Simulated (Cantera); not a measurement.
Standard-state values (1 bar) from the NASA 1993 polynomials, evaluated with Cantera. Values are per mole of reaction as written; species without (g) are pure solids or liquids, kept so even where they would boil at 1 bar. TiO: taken at fixed stoichiometry.

Ti3O5 + 2 TiCl2 → 2 Cl2(g) + 5 TiO(g)

```tsv
T (K)	ΔH° (kJ)	ΔS° (J/K)	ΔG° (kJ)	log10 K
350	?	?	?	?
375	?	?	?	?
400	?	?	?	?
425	3751.9	1281.2	3207.4	-394.20
450	?	?	?	?
```

Q: Fill in the missing entries.

A: 
- 350, ΔH° (kJ): 3758.4
- 350, ΔS° (J/K): 1298.0
- 350, ΔG° (kJ): 3304.1
- 350, log10 K: -493.10
- 375, ΔH° (kJ): 3756.4
- 375, ΔS° (J/K): 1292.4
- 375, ΔG° (kJ): 3271.7
- 375, log10 K: -455.72
- 400, ΔH° (kJ): 3754.2
- 400, ΔS° (J/K): 1286.8
- 400, ΔG° (kJ): 3239.5
- 400, log10 K: -423.03
- 450, ΔH° (kJ): 3749.6
- 450, ΔS° (J/K): 1275.9
- 450, ΔG° (kJ): 3175.4
- 450, log10 K: -368.59
